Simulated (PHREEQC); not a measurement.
Make-up at 25 °C: 0.22 mol/kgw Cu(NO3)2 and 9.9e-05 mol/kgw HCl. Closed to the air; pH follows from the charge balance.

Model: ion-association model, wateq4f.dat, run in PHREEQC.

**Question.** Give the saturation index SI = log(IAP/K) of Atacamite (Cu2(OH)3Cl), Cu(OH)2 (Cu(OH)2), Cu2(OH)3NO3 (Cu2(OH)3NO3), Tenorite (CuO), before anything precipitates. Which could form?

**Answer.** Atacamite -2.43; Cu(OH)2 -2.09; Cu2(OH)3NO3 -0.65; Tenorite -1.07. All of them are undersaturated. (pH 3.93.)
